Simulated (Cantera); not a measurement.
An adiabatic, constant-volume homogeneous reactor starts with C2H4 : O2 : N2 = 1 : 6.98 : 26.2 (molar parts), equivalence ratio 0.43, at 1673 K and 10.0 bar.

Detailed kinetics in Cantera: GRI-Mech 3.0 (53 species, 325 reactions). GRI-Mech 3.0 was tuned for natural gas; its chemistry of ethylene as a main component is partial and can be far from experiment.

x: mole fraction; the columns are a selection and need not sum to one.

```json
[
 {"t (s)": "2.00e-6", "T (K)": "1678", "P (bar)": "10.0", "x C2H4": "0.0280", "x O2": "0.203", "x NO": "1.59e-10", "x C2H": "1.04e-8", "x NO2": "<1e-12", "x H2": "0.000313", "x OH": "0.000176"},
 {"t (s)": "6.93e-6", "T (K)": "2696", "P (bar)": "16.3", "x C2H4": "<1e-12", "x O2": "0.115", "x NO": "0.000237", "x C2H": "<1e-12", "x NO2": "___", "x H2": "0.00131", "x OH": "0.0119"},
 {"t (s)": "2.40e-5", "T (K)": "2791", "P (bar)": "16.8", "x C2H4": "<1e-12", "x O2": "0.113", "x NO": "0.00150", "x C2H": "<1e-12", "x NO2": "___", "x H2": "0.000799", "x OH": "0.00999"},
 {"t (s)": "8.33e-5", "T (K)": "2784", "P (bar)": "16.8", "x C2H4": "<1e-12", "x O2": "0.112", "x NO": "0.00532", "x C2H": "<1e-12", "x NO2": "___", "x H2": "0.000785", "x OH": "0.00978"},
 {"t (s)": "0.000289", "T (K)": "2766", "P (bar)": "16.7", "x C2H4": "<1e-12", "x O2": "0.107", "x NO": "0.0140", "x C2H": "<1e-12", "x NO2": "___", "x H2": "0.000753", "x OH": "0.00931"},
 {"t (s)": "0.00100", "T (K)": "2749", "P (bar)": "16.6", "x C2H4": "<1e-12", "x O2": "0.103", "x NO": "0.0223", "x C2H": "<1e-12", "x NO2": "4.46e-5", "x H2": "0.000724", "x OH": "0.00887"},
 {"t (s)": "0.00347", "T (K)": "2747", "P (bar)": "16.5", "x C2H4": "<1e-12", "x O2": "0.103", "x NO": "0.0234", "x C2H": "<1e-12", "x NO2": "4.67e-5", "x H2": "0.000720", "x OH": "0.00881"},
 {"t (s)": "0.0120", "T (K)": "2747", "P (bar)": "16.5", "x C2H4": "<1e-12", "x O2": "0.103", "x NO": "0.0234", "x C2H": "<1e-12", "x NO2": "4.67e-5", "x H2": "0.000720", "x OH": "0.00881"},
 {"t (s)": "0.0416", "T (K)": "2747", "P (bar)": "16.5", "x C2H4": "<1e-12", "x O2": "0.103", "x NO": "0.0234", "x C2H": "<1e-12", "x NO2": "4.67e-5", "x H2": "0.000720", "x OH": "0.00881"},
 {"t (s)": "0.144", "T (K)": "2747", "P (bar)": "16.5", "x C2H4": "<1e-12", "x O2": "0.103", "x NO": "0.0234", "x C2H": "<1e-12", "x NO2": "4.67e-5", "x H2": "0.000720", "x OH": "0.00881"},
 {"t (s)": "0.500", "T (K)": "2747", "P (bar)": "16.5", "x C2H4": "<1e-12", "x O2": "0.103", "x NO": "0.0234", "x C2H": "<1e-12", "x NO2": "4.67e-5", "x H2": "0.000720", "x OH": "0.00881"}
]
```

Q: What belongs in the gaps?

A: 
- 6.93e-6, x NO2: 7.29e-7
- 2.40e-5, x NO2: 3.06e-6
- 8.33e-5, x NO2: 1.08e-5
- 0.000289, x NO2: 2.82e-5
